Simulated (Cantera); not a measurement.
# Reactions in the system Mg-N-O

Source: NASA polynomial tables (part measured, part estimated), evaluated in Cantera. Values are per mole of reaction as written; species without (g) are pure solids or liquids, kept so even where they would boil at 1 bar.

N₂(g) + MgO → N₂O(g) + Mg(g)

```json
[
 {"T (K)": "1075", "ΔH° (kJ)": "823.7", "ΔS° (J/K)": "139.8", "ΔG° (kJ)": "673.4", "log10 K": "-32.72"},
 {"T (K)": "1100", "ΔH° (kJ)": "823.5", "ΔS° (J/K)": "139.6", "ΔG° (kJ)": "669.9", "log10 K": "-31.81"},
 {"T (K)": "1125", "ΔH° (kJ)": "823.3", "ΔS° (J/K)": "139.4", "ΔG° (kJ)": "666.5", "log10 K": "-30.94"},
 {"T (K)": "1150", "ΔH° (kJ)": "823.1", "ΔS° (J/K)": "139.2", "ΔG° (kJ)": "663.0", "log10 K": "-30.11"},
 {"T (K)": "1175", "ΔH° (kJ)": "822.9", "ΔS° (J/K)": "139.1", "ΔG° (kJ)": "659.5", "log10 K": "-29.32"},
 {"T (K)": "1200", "ΔH° (kJ)": "822.7", "ΔS° (J/K)": "138.9", "ΔG° (kJ)": "656.0", "log10 K": "-28.55"},
 {"T (K)": "1225", "ΔH° (kJ)": "822.5", "ΔS° (J/K)": "138.7", "ΔG° (kJ)": "652.5", "log10 K": "-27.82"},
 {"T (K)": "1250", "ΔH° (kJ)": "822.3", "ΔS° (J/K)": "138.6", "ΔG° (kJ)": "649.1", "log10 K": "-27.12"},
 {"T (K)": "1275", "ΔH° (kJ)": "822.1", "ΔS° (J/K)": "138.4", "ΔG° (kJ)": "645.6", "log10 K": "-26.45"},
 {"T (K)": "1300", "ΔH° (kJ)": "821.9", "ΔS° (J/K)": "138.2", "ΔG° (kJ)": "642.2", "log10 K": "-25.80"}
]
```
